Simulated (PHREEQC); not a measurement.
Part of a PHREEQC output (ion-association model, phreeqc.dat) (species under 1e-09 mol/kgw left out):

```
Initial solution 1.

-----------------------------Solution composition------------------------------

	Elements           Molality       Moles

	Fe(2)             4.500e-02   4.500e-02
	S(6)              1.040e-01   1.040e-01

----------------------------Description of solution----------------------------

                                       pH  =   1.336      Charge balance
                                       pe  =   4.000
    Specific Conductance (µS/cm,  25°C)  = 23063
                        Density (g/cm³)  =   1.00720
                               Volume (L)  =   1.00538
                        Activity of water  =   0.997
                 Ionic strength (mol/kgw)  =   1.691e-01
                       Mass of water (kg)  =   1.000e+00
                 Total alkalinity (eq/kg)  =  -1.180e-01
                       Temperature (°C)  =  25.00
                  Electrical balance (eq)  =  -1.055e-15
 Percent error, 100*(Cat-|An|)/(Cat+|An|)  =  -0.00
                               Iterations  =   9
                                  Total H  = 1.111304e+02
                                  Total O  = 5.592222e+01

----------------------------Distribution of species----------------------------

                                               Log       Log       Log    mole V
   Species          Molality    Activity  Molality  Activity     Gamma  cm³/mol

   H+              5.741e-02   4.617e-02    -1.241    -1.336    -0.095      0.00
   H2O             5.551e+01   9.968e-01     1.744    -0.001     0.000     18.07
Fe(2)         4.500e-02
   Fe+2            2.545e-02   8.754e-03    -1.594    -2.058    -0.463    -21.30
   FeSO4           1.378e-02   1.433e-02    -1.861    -1.844     0.017     18.97
   FeHSO4+         5.770e-03   4.349e-03    -2.239    -2.362    -0.123     (0)
S(6)          1.040e-01
   HSO4-           5.482e-02   4.132e-02    -1.261    -1.384    -0.123     40.62
   SO4-2           2.962e-02   9.207e-03    -1.528    -2.036    -0.508     15.95
   FeSO4           1.378e-02   1.433e-02    -1.861    -1.844     0.017     18.97
   FeHSO4+         5.770e-03   4.349e-03    -2.239    -2.362    -0.123     (0)

------------------------------Saturation indices-------------------------------

  Phase               SI** log IAP   log K(298 K,   1 atm)

  H2(g)           -10.72    -13.82   -3.10  H2
  H2O(g)           -1.50     -0.00    1.50  H2O
  Melanterite      -1.89     -4.10   -2.21  FeSO4:7H2O
  O2(g)           -61.85    -64.74   -2.89  O2

**For a gas, SI = log10(fugacity). Fugacity = pressure * phi / 1 atm.
  For ideal gases, phi = 1.
```

Problem. What share of the Fe does its main species hold, and what mean charge does dissolved Fe carry?

Solution. Fe+2 holds 57 % of the Fe; over all its species the charge per Fe is 1.26.

No solid was allowed to form. Species that the database lacks are ignored. Rows of some solids may be left out of the saturation table. The pe isn't typed and stays at its default of 4, so the indices of metals, sulfur and redox gases mean little. The printed conductance leaves out ions that have no diffusion coefficient in the database.
